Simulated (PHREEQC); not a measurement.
# Buffer

A solution holds 51 mmol/kgw NaHSO4, 0.36 mmol/kgw NaF and 24 mmol/kgw KCl, at 38 °C. Closed to the air; pH follows from the charge balance.

Equilibrium calculation in PHREEQC: ion-association model, phreeqc.dat.

Problem. Give the saturation index SI = log(IAP/K) of Sylvite (KCl), Halite (NaCl), before anything precipitates. Which could form?

Solution. Sylvite -4.48; Halite -4.74. All of them are undersaturated. (pH 1.69.)

At this temperature some constants are extrapolated from 25 °C, and those without enthalpy data are left unchanged.
